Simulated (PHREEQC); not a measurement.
Part of a PHREEQC output (ion-association model, phreeqc.dat) (species under 1e-09 mol/kgw left out):

```
Initial solution 1.

-----------------------------Solution composition------------------------------

	Elements           Molality       Moles

	F                 3.290e-02   3.290e-02
	Na                2.900e-03   2.900e-03

----------------------------Description of solution----------------------------

                                       pH  =   2.489      Charge balance
                                       pe  =   4.000
    Specific Conductance (µS/cm,  25°C)  = 1591
                        Density (g/cm³)  =   0.99744
                               Volume (L)  =   1.00329
                        Activity of water  =   0.999
                 Ionic strength (mol/kgw)  =   6.392e-03
                       Mass of water (kg)  =   1.000e+00
                 Total alkalinity (eq/kg)  =  -3.000e-02
                       Temperature (°C)  =  25.00
                  Electrical balance (eq)  =   5.710e-11
 Percent error, 100*(Cat-|An|)/(Cat+|An|)  =   0.00
                               Iterations  =   7
                                  Total H  = 1.110424e+02
                                  Total O  = 5.550622e+01

----------------------------Distribution of species----------------------------

                                               Log       Log       Log    mole V
   Species          Molality    Activity  Molality  Activity     Gamma  cm³/mol

   H+              3.501e-03   3.245e-03    -2.456    -2.489    -0.033      0.00
   H2O             5.551e+01   9.993e-01     1.744    -0.000     0.000     18.07
F             3.290e-02
   HF              2.592e-02   2.596e-02    -1.586    -1.586     0.001     12.50
   F-              5.814e-03   5.335e-03    -2.236    -2.273    -0.037     -1.27
   HF2-            5.784e-04   5.314e-04    -3.238    -3.275    -0.037     22.11
   NaF             8.154e-06   8.166e-06    -5.089    -5.088     0.001      7.26
Na            2.900e-03
   Na+             2.892e-03   2.660e-03    -2.539    -2.575    -0.036     -1.41
   NaF             8.154e-06   8.166e-06    -5.089    -5.088     0.001      7.26

------------------------------Saturation indices-------------------------------

  Phase               SI** log IAP   log K(298 K,   1 atm)

  H2(g)           -13.03    -16.13   -3.10  H2
  H2O(g)           -1.50     -0.00    1.50  H2O
  O2(g)           -57.23    -60.13   -2.89  O2

**For a gas, SI = log10(fugacity). Fugacity = pressure * phi / 1 atm.
  For ideal gases, phi = 1.
```

Q: What share of the F does its main species hold, and what mean charge does dissolved F carry?

A: HF holds 79 % of the F; over all its species the charge per F is -0.19.

Precipitation was switched off in this run. Rows of some solids may be left out of the saturation table. The pe isn't typed and stays at its default of 4, so the indices of metals, sulfur and redox gases mean little. The printed conductance leaves out ions that have no diffusion coefficient in the database.
